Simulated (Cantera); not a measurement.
Predominance diagram of Mg at 1025 K against the partial pressures of O2 and Br2 (log10, bar). Cantera with NASA thermochemical tables; ideal gases at 1 bar, condensed phases pure. Candidates: Mg(l), MgBr2(l), MgO(s). Only these pure phases compete in this equilibrium. Not in the tables: oxide halides.

Task: Which phase is stable at these pairs, and which metal-bearing vapour leads over it? (-17.7, -11.7); (-24.7, -5.4); (-15.3, -0.3); (1, -10.5); (-27, -9.2); (-13, -0.3); (-13, -2.8)

Result: 
```
log p(O2)  log p(Br2)     phase  chief vapour  log p (bar)
---------  ----------  --------  ------------  -----------
-17.7           -11.7    MgO(s)         MgBr2         -9.8
-24.7            -5.4  MgBr2(l)         MgBr2         -2.3
-15.3            -0.3  MgBr2(l)         MgBr2         -2.3
1               -10.5    MgO(s)         MgBr2        -17.9
-27              -9.2    MgO(s)         MgBr2         -2.6
-13              -0.3  MgBr2(l)         MgBr2         -2.3
-13              -2.8    MgO(s)         MgBr2         -3.2
```
